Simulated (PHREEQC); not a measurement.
Part of a PHREEQC output (ion-association model, wateq4f.dat) (species under 1e-09 mol/kgw left out):

```
Initial solution 1.

-----------------------------Solution composition------------------------------

	Elements           Molality       Moles

	B                 6.400e-05   6.400e-05
	C(4)              3.992e-06   3.992e-06  Equilibrium with CO2(g)
	Cl                5.500e-04   5.500e-04
	F                 2.182e-02   2.182e-02
	N(-3)             1.880e-04   1.880e-04
	Si                9.400e-05   9.400e-05

----------------------------Description of solution----------------------------

                                       pH  =   2.612      Charge balance
                                       pe  =   4.000
                        Activity of water  =   1.000
                 Ionic strength (mol/kgw)  =   2.873e-03
                       Mass of water (kg)  =   1.000e+00
                 Total alkalinity (eq/kg)  =  -2.218e-02
                       Total CO2 (mol/kg)  =   3.992e-06
                       Temperature (°C)  =  80.00
                  Electrical balance (eq)  =  -4.097e-13
 Percent error, 100*(Cat-|An|)/(Cat+|An|)  =  -0.00
                               Iterations  =   9
                                  Total H  = 1.110349e+02
                                  Total O  = 5.550626e+01

----------------------------Distribution of species----------------------------

                                               Log       Log       Log    mole V
   Species          Molality    Activity  Molality  Activity     Gamma  cm³/mol

   H+              2.595e-03   2.442e-03    -2.586    -2.612    -0.026      0.00
   H2O             5.551e+01   9.996e-01     1.744    -0.000     0.000     18.54
B             6.400e-05
   BF4-            5.541e-05   5.180e-05    -4.256    -4.286    -0.029     (0)
   BF3OH-          3.430e-06   3.206e-06    -5.465    -5.494    -0.029     (0)
   H3BO3           3.416e-06   3.419e-06    -5.466    -5.466     0.000     (0)
   BF2(OH)2-       1.736e-06   1.622e-06    -5.761    -5.790    -0.029     (0)
   BF(OH)3-        4.085e-09   3.818e-09    -8.389    -8.418    -0.029     (0)
C(4)          3.992e-06
   CO2             3.991e-06   3.993e-06    -5.399    -5.399     0.000     (0)
Cl            5.500e-04
   Cl-             5.500e-04   5.148e-04    -3.260    -3.288    -0.029     (0)
F             2.182e-02
   HF              1.869e-02   1.871e-02    -1.728    -1.728     0.000     (0)
   F-              1.843e-03   1.725e-03    -2.734    -2.763    -0.029     (0)
   HF2-            1.478e-04   1.383e-04    -3.830    -3.859    -0.029     (0)
   H2F2            1.040e-04   1.040e-04    -3.983    -3.983     0.000     (0)
   SiF6-2          9.047e-05   6.986e-05    -4.043    -4.156    -0.112     (0)
   BF4-            5.541e-05   5.180e-05    -4.256    -4.286    -0.029     (0)
   BF3OH-          3.430e-06   3.206e-06    -5.465    -5.494    -0.029     (0)
   BF2(OH)2-       1.736e-06   1.622e-06    -5.761    -5.790    -0.029     (0)
   BF(OH)3-        4.085e-09   3.818e-09    -8.389    -8.418    -0.029     (0)
N(-3)         1.880e-04
   NH4+            1.880e-04   1.760e-04    -3.726    -3.754    -0.029     (0)
   NH3             1.065e-09   1.065e-09    -8.972    -8.972     0.000     (0)
Si            9.400e-05
   SiF6-2          9.047e-05   6.986e-05    -4.043    -4.156    -0.112     (0)
   H4SiO4          3.526e-06   3.528e-06    -5.453    -5.452     0.000     (0)

------------------------------Saturation indices-------------------------------

  Phase               SI** log IAP   log K(353 K,   1 atm)

  Chalcedony       -2.44     -5.45   -3.01  SiO2
  CO2(g)           -3.50     -5.40   -1.90  CO2
  Cristobalite     -2.49     -5.45   -2.96  SiO2
  H2(g)           -13.22    -16.58   -3.35  H2
  H2O(g)           -0.31     -0.00    0.31  H2O
  NH3(g)           -9.81     -8.97    0.84  NH3
  O2(g)           -41.14    -44.24   -3.11  O2
  Quartz           -2.16     -5.45   -3.30  SiO2
  Silicagel        -2.94     -5.45   -2.51  SiO2
  SiO2(a)          -3.12     -5.45   -2.33  SiO2

**For a gas, SI = log10(fugacity). Fugacity = pressure * phi / 1 atm.
  For ideal gases, phi = 1.
```

**Question.** What share of the B does its main species hold, and what mean charge does dissolved B carry?

**Answer.** BF4- holds 87 % of the B; over all its species the charge per B is -0.95.

This is a speciation only: nothing precipitates in the calculation. Complexes and solids missing from the database can't appear. Away from 25 °C the constants follow the database's enthalpies or fits; those with neither stay at their 25 °C values. SiF6-2 is the database's only silicon fluoride. Real BF4- forms and hydrolyses slowly; the run takes it at equilibrium. Rows of some solids may be left out of the saturation table. The pe isn't typed and stays at its default of 4, so the indices of metals, sulfur and redox gases mean little. Solids whose constants lack an enthalpy keep their 25 °C log K in the table.
